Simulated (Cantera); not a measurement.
## Equilibrium for hydrogen reduction and annealing atmospheres: SiO₂ + H₂

Input: 1 mol SiO₂, 96 mol H₂.

Cantera equilibrium calculation (NASA polynomials, part measured and part estimated; ideal gas, pure solids and liquids). Candidate condensed phases: H₂O, Si, SiO₂; 18 gas species. The tables hold silica as quartz up to 1696 K and as liquid above; real silica turns to tridymite and cristobalite and melts near 1996 K. Rates play no part.

Stable condensed phases:

```
T in K \ P in Pa
              10      68     460    3200   22000  150000 1000000
   1925        A       A       A       A       B       B       B
   1850        A       A       A       A       B       B       B
   1775        A       A       A       B       B       B       B
   1700        A       A       B       B       B       B       B
   1625        A       B       B       B       B       B       B
   1550        B       B       B       B       B       B       B
   1475        B       B       B       B       B       B       B
   1400        B       B       B       B       B       B       B
   1325        B       B       B       B       B       B       B
   1250        B       B       B       B       B       B       B
   1175        B       B       B       B       B       B       B
   1100        B       B       B       B       B       B       B
   1025        B       B       B       B       B       B       B
    950        B       B       B       B       B       B       B
```

A: gas only; B: SiO₂.
